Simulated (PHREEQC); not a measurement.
Dissolve 0.0032 mol (CH3)4NF, 4.7e-05 mol CO2, 0.67 mol H2SO4, 0.0073 mol H2SeO4 and 0.17 mol H3PO4 per kg of water at 60 °C. Closed to the air; pH follows from the charge balance.

Model: ion-association model, wateq4f.dat, run in PHREEQC.

Precipitation was switched off in this run.

Estimate the pH.

pH 0.29.

In which forms is P present?

H3PO4 98 %, H2PO4- 1.6 % of the P.

Ionic strength above about 0.7 mol/kgw puts this run outside the model's range. Complexes and solids missing from the database can't appear. (CH3)4N+ isn't in the database: it is added as a free cation with an ion size of 4 Å. H3PO4, which wateq4f.dat lacks, is added to it with the constant of phreeqc.dat. Away from 25 °C the constants follow the database's enthalpies or fits; those with neither stay at their 25 °C values.
